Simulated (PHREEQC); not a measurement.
PHREEQC input (ion-association model, wateq4f.dat):

```
SOLUTION 1
  temp 15
  units mol/kgw
  pH 7 charge
  B 0.00075
END
```

Output:

```
Initial solution 1.

-----------------------------Solution composition------------------------------

	Elements           Molality       Moles

	B                 7.500e-04   7.500e-04

----------------------------Description of solution----------------------------

                                       pH  =   6.221      Charge balance
                                       pe  =   4.000
                        Activity of water  =   1.000
                 Ionic strength (mol/kgw)  =   6.018e-07
                       Mass of water (kg)  =   1.000e+00
                 Total alkalinity (eq/kg)  =  -3.924e-19
                       Temperature (°C)  =  15.00
                  Electrical balance (eq)  =   3.924e-19
 Percent error, 100*(Cat-|An|)/(Cat+|An|)  =   0.00
                               Iterations  =   5
                                  Total H  = 1.110147e+02
                                  Total O  = 5.550847e+01

----------------------------Distribution of species----------------------------

                                               Log       Log       Log    mole V
   Species          Molality    Activity  Molality  Activity     Gamma  cm³/mol

   H+              6.018e-07   6.013e-07    -6.221    -6.221    -0.000      0.00
   OH-             7.503e-09   7.497e-09    -8.125    -8.125    -0.000     (0)
   H2O             5.551e+01   1.000e+00     1.744    -0.000     0.000     18.03
B             7.500e-04
   H3BO3           7.494e-04   7.494e-04    -3.125    -3.125     0.000     (0)
   H2BO3-          5.943e-07   5.938e-07    -6.226    -6.226    -0.000     (0)
H(0)          5.675e-24
   H2              2.837e-24   2.837e-24   -23.547   -23.547     0.000     (0)
O(0)          0.000e+00
   O2              0.000e+00   0.000e+00   -48.625   -48.625     0.000     (0)

------------------------------Saturation indices-------------------------------

  Phase               SI** log IAP   log K(288 K,   1 atm)

  H2(g)           -20.44    -23.55   -3.11  H2
  H2O(g)           -1.78     -0.00    1.78  H2O
  O2(g)           -45.81    -48.63   -2.81  O2

**For a gas, SI = log10(fugacity). Fugacity = pressure * phi / 1 atm.
  For ideal gases, phi = 1.
```

No solid was allowed to form. Rows of some solids may be left out of the saturation table. The pe isn't typed and stays at its default of 4, so the indices of metals, sulfur and redox gases mean little. Solids whose constants lack an enthalpy keep their 25 °C log K in the table.
